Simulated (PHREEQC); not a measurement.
PHREEQC input (Pitzer model, pitzer.dat):

```
SOLUTION 1
  temp 25
  units mol/kgw
  pH 7 charge
  Cl 0.0054
  S(6) 0.0065
  Mn 0.0065
END
```

Output:

```
Initial solution 1.

-----------------------------Solution composition------------------------------

	Elements           Molality       Moles

	Cl                5.400e-03   5.400e-03
	Mn                6.500e-03   6.500e-03
	S(6)              6.500e-03   6.500e-03

----------------------------Description of solution----------------------------

                                       pH  =   2.428      Charge balance
                                       pe  =   4.000
    Specific Conductance (µS/cm,  25°C)  = 3022
                        Density (g/cm³)  =   0.99812
                               Volume (L)  =   1.00306
                        Activity of water  =   1.000
                 Ionic strength (mol/kgw)  =   2.935e-02
                       Mass of water (kg)  =   1.000e+00
                 Total alkalinity (eq/kg)  =  -5.400e-03
                       Temperature (°C)  =  25.00
                  Electrical balance (eq)  =  -8.320e-13
 Percent error, 100*(Cat-|An|)/(Cat+|An|)  =  -0.00
                               Iterations  =  14
                         Gamma iterations  =   3
                      Osmotic coefficient  =   0.85177
                         Density of water  =   0.99704
                                  Total H  = 1.110178e+02
                                  Total O  = 5.553222e+01

----------------------------Distribution of species----------------------------

                                                    MacInnes  MacInnes
                                MacInnes       Log       Log       Log    mole V
   Species          Molality    Activity  Molality  Activity     Gamma  cm³/mol

   H+              4.376e-03   3.728e-03    -2.359    -2.428    -0.070      0.00
   OH-             3.282e-12   2.714e-12   -11.484   -11.566    -0.083     -3.94
   H2O             5.551e+01   9.997e-01     1.744    -0.000     0.000     18.07
Cl            5.400e-03
   Cl-             5.400e-03   4.578e-03    -2.268    -2.339    -0.072     18.21
Mn            6.500e-03
   Mn+2            6.500e-03   3.102e-03    -2.187    -2.508    -0.321    -19.13
S(6)          6.500e-03
   SO4-2           5.476e-03   2.398e-03    -2.262    -2.620    -0.359     15.09
   HSO4-           1.024e-03   8.517e-04    -2.990    -3.070    -0.080     40.41

------------------------------Saturation indices-------------------------------

  Phase               SI** log IAP   log K(298 K,   1 atm)

  H2O(g)           -1.50     -0.00    1.50  H2O

**For a gas, SI = log10(fugacity). Fugacity = pressure * phi / 1 atm.
  For ideal gases, phi = 1.
```

This is a speciation only: nothing precipitates in the calculation. Species that the database lacks are ignored. Rows of some solids may be left out of the saturation table. The pe isn't typed and stays at its default of 4, so the indices of metals, sulfur and redox gases mean little.
